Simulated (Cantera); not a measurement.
# Reactions in the system C-Mg-O

Source: NASA polynomial tables (part measured, part estimated), evaluated in Cantera. Values are per mole of reaction as written; species without (g) are pure solids or liquids, kept so even where they would boil at 1 bar.

2 C + 2 Mg + 3 O₂(g) → 2 MgCO₃

| T (K) | ΔH° (kJ) | ΔS° (J/K) | ΔG° (kJ) | log10 K | condensed phases |
|---|---|---|---|---|---|
| 448 | -2222.1 | -556.9 | -1972.6 | 229.99 | C(graphite), Mg(s), MgCO₃(s) |
| 548 | -2219.7 | -552.2 | -1917.1 | 182.73 | C(graphite), Mg(s), MgCO₃(s) |
| 648 | -2216.6 | -547.0 | -1862.2 | 150.10 | C(graphite), Mg(s), MgCO₃(s) |
| 748 | -2212.8 | -541.6 | -1807.7 | 126.24 | C(graphite), Mg(s), MgCO₃(s) |
| 848 | -2208.6 | -536.3 | -1753.8 | 108.03 | C(graphite), Mg(s), MgCO₃(s) |
| 948 | -2220.8 | -549.4 | -1700.0 | 93.67 | C(graphite), Mg(l), MgCO₃(s) |

C + 3 MgO → 2 Mg + MgCO₃

```tsv
T (K)	ΔH° (kJ)	ΔS° (J/K)	ΔG° (kJ)	log10 K	condensed phases
448	692.6	45.9	672.0	-78.35	C(graphite), MgO(s), Mg(s), MgCO₃(s)
548	692.9	46.6	667.4	-63.61	C(graphite), MgO(s), Mg(s), MgCO₃(s)
648	693.5	47.6	662.7	-53.42	C(graphite), MgO(s), Mg(s), MgCO₃(s)
748	694.5	49.0	657.9	-45.94	C(graphite), MgO(s), Mg(s), MgCO₃(s)
848	696.0	50.8	652.9	-40.22	C(graphite), MgO(s), Mg(s), MgCO₃(s)
948	714.8	71.2	647.2	-35.66	C(graphite), MgO(s), Mg(l), MgCO₃(s)
```

MgCO₃ → C + O₃(g) + Mg(g)

| T (K) | ΔH° (kJ) | ΔS° (J/K) | ΔG° (kJ) | log10 K |
|---|---|---|---|---|
| 448 | 1398.8 | 322.8 | 1254.2 | -146.23 |
| 548 | 1397.1 | 319.3 | 1222.1 | -116.49 |
| 648 | 1395.0 | 315.9 | 1190.3 | -95.95 |
| 748 | 1392.6 | 312.4 | 1158.9 | -80.93 |
| 848 | 1389.8 | 308.9 | 1127.9 | -69.47 |
| 948 | 1386.7 | 305.5 | 1097.1 | -60.45 |

MgO + CO(g) → Mg(g) + CO₂(g)

```tsv
T (K)	ΔH° (kJ)	ΔS° (J/K)	ΔG° (kJ)	log10 K
448	464.0	134.0	403.9	-47.09
548	463.0	132.0	390.6	-37.23
648	462.0	130.4	377.5	-30.43
748	461.0	129.0	364.5	-25.46
848	460.1	127.8	351.7	-21.66
948	459.2	126.8	339.0	-18.68
```
